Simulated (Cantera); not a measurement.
Cantera with NASA thermochemical tables; ideal gases at 1 bar, condensed phases pure. Values are per mole of reaction as written; species without (g) are pure solids or liquids, kept so even where they would boil at 1 bar.

SrF2 = Sr + 2 F(g), with ΔH° = 1376.2 kJ and ΔS° = 290.1 J/K at 300 K.

### Question
How far is the shortcut ΔG° ≈ ΔH°(300 K) − T·ΔS°(300 K) from the full temperature-dependent value at 1900, 1950, 2000, 2050, 2100, 2150, 2200 K?

### Answer
```csv
T (K),shortcut (kJ),full (kJ),difference (kJ),difference in log10 K,condensed phases
1900,824.9,835.2,-10.3,0.28,"SrF2(l), Sr(l)"
1950,810.4,822.5,-12.1,0.32,"SrF2(l), Sr(l)"
2000,795.9,809.8,-13.9,0.36,"SrF2(l), Sr(l)"
2050,781.4,797.1,-15.8,0.40,"SrF2(l), Sr(l)"
2100,766.9,784.5,-17.6,0.44,"SrF2(l), Sr(l)"
2150,752.4,771.9,-19.5,0.47,"SrF2(l), Sr(l)"
2200,737.8,759.3,-21.4,0.51,"SrF2(l), Sr(l)"
```
The shortcut ignores heat capacities and the phase changes listed.
